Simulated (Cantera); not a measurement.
A Cantera script and its output.

```python
import numpy as np
import cantera as ct

gas = ct.Solution("gri30.yaml")
gas.TPX = 698, 430000, {'C2H4': 1, 'O2': 2.5, 'N2': 7.2}
flame = ct.FreeFlame(gas, width=0.014)
flame.set_refine_criteria(ratio=3, slope=0.08, curve=0.16)
flame.transport_model = "mixture-averaged"
flame.solve(loglevel=0, auto=True)
z, T = flame.grid, flame.T
thick = (T[-1] - T[0]) / np.gradient(T, z).max()
show = ['C2H4', 'O2', 'NO2', 'H2O', 'NO', 'CH2CO']
print(f"laminar burning velocity  {flame.velocity[0] * 100:.3f} cm/s")
print(f"burnt temperature         {T[-1]:.1f} K")
print(f"thermal thickness         {thick * 1e3:.4f} mm")
print(f"grid points               {len(z)}")
z0 = z[flame.heat_release_rate.argmax()]
print(f"{'z/mm':>9s}{'T/K':>9s}{'u/(m/s)':>9s}" + "".join(f"{s:>11s}" for s in show))
rows = []
for k in (-3, -2, -1.5, -1, -0.5, -0.25, 0, 0.25, 0.5, 1, 2, 4, 8):
    zz = z0 + k * thick
    rows.append([k * thick, np.interp(zz, z, T), np.interp(zz, z, flame.velocity),
                 *(np.interp(zz, z, flame.X[gas.species_index(s)]) for s in show)])
    print(f"{rows[-1][0] * 1e3:9.3f}{rows[-1][1]:9.1f}{rows[-1][2]:9.3f}" + "".join(f"{x:11.3e}" for x in rows[-1][3:]))
```

Output:

```
laminar burning velocity  400.945 cm/s
burnt temperature         2796.0 K
thermal thickness         0.0452 mm
grid points               169
     z/mm      T/K  u/(m/s)       C2H4         O2        NO2        H2O         NO      CH2CO
   -0.136    698.0    4.011  9.343e-02  2.336e-01  2.664e-12  2.118e-06  9.148e-12  9.392e-10
   -0.090    698.2    4.016  9.333e-02  2.333e-01  9.447e-11  4.077e-05  2.591e-10  4.778e-08
   -0.068    699.1    4.027  9.316e-02  2.328e-01  6.137e-10  1.890e-04  1.497e-09  3.913e-07
   -0.045    710.4    4.112  9.242e-02  2.308e-01  8.623e-09  1.574e-03  1.886e-08  8.876e-06
   -0.023    937.3    5.533  8.133e-02  2.080e-01  1.076e-07  2.034e-02  6.524e-07  6.584e-04
   -0.011   1392.2    8.432  5.311e-02  1.614e-01  9.015e-08  5.401e-02  3.359e-06  3.960e-03
    0.000   1878.2   11.701  1.824e-02  1.049e-01  3.677e-08  9.116e-02  1.137e-05  5.670e-03
    0.011   2204.5   13.956  2.635e-03  6.304e-02  1.425e-08  1.155e-01  2.841e-05  2.486e-03
    0.023   2355.3   14.965  1.705e-04  3.944e-02  1.494e-08  1.268e-01  5.130e-05  5.392e-04
    0.045   2435.6   15.405  2.303e-07  2.247e-02  2.522e-08  1.308e-01  8.591e-05  9.640e-06
    0.090   2506.0   15.718  2.316e-12  1.593e-02  3.264e-08  1.300e-01  1.193e-04  4.270e-09
    0.181   2590.8   16.140  2.091e-18  1.290e-02  4.567e-08  1.335e-01  1.732e-04  9.243e-14
    0.362   2682.1   16.599  3.449e-21  1.020e-02  7.261e-08  1.392e-01  2.800e-04  1.667e-15
```

Cantera simulation using GRI-Mech 3.0 (53 species, 325 reactions); the numbers are that mechanism's predictions, not measurements. GRI-Mech 3.0 was tuned for natural gas; its chemistry of ethylene as a main component is partial and can be far from experiment. Burning velocities carry a grid error of a few per cent, more on coarse grids.
